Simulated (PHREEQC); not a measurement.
Consider water at 20 °C with 1.1 mmol/kgw Al2(SO4)3. Closed to the air; pH follows from the charge balance.

All values are PHREEQC results (ion-association model, phreeqc.dat), not measurements.

Problem. Give the saturation index SI = log(IAP/K) of Gibbsite (Al(OH)3), Al(OH)3(a) (Al(OH)3), before anything precipitates. Which could form?

Solution. Gibbsite +0.87; Al(OH)3(a) -1.87. Supersaturated: Gibbsite. (pH 4.25.)

A positive SI says that a solid can form, not how fast.
